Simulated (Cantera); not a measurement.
Predominance diagram of V at 1025 K against the partial pressures of O2 and N2 (log10, bar). Source: NASA polynomial tables (part measured, part estimated), evaluated in Cantera. Candidates: V(s), VN(s), VO(s), V2O3(s), V2O4(s), V2O5(l). Only these pure phases compete in this equilibrium. VN, VO: taken at fixed stoichiometry. Not in the tables: V3O5 to V6O13, V2N.

```
log p(N2) \ log p(O2)
        columns: -34, -32.4, -30.8, -29.2, -27.6, -26, -24.5, -22.9, -21.3, -19.7, -18.1, -16.5, -14.9, -13.3, -11.7, -10.1, -8.5, -7, -5.4, -3.8, -2.2, -0.6, 1
      0  A A A A A A A B B B B B B B C C C C C C D D D
   -1.8  A A A A A A B B B B B B B B C C C C C C D D D
   -3.5  A A A A A B B B B B B B B B C C C C C C D D D
   -5.2  A A A A A B B B B B B B B B C C C C C C D D D
     -7  A A A A B B B B B B B B B B C C C C C C D D D
   -8.8  A A A E B B B B B B B B B B C C C C C C D D D
  -10.5  A A E E B B B B B B B B B B C C C C C C D D D
  -12.2  A E E E B B B B B B B B B B C C C C C C D D D
    -14  E E E E B B B B B B B B B B C C C C C C D D D
```

A: VN(s); B: V2O3(s); C: V2O4(s); D: V2O5(l); E: VO(s).
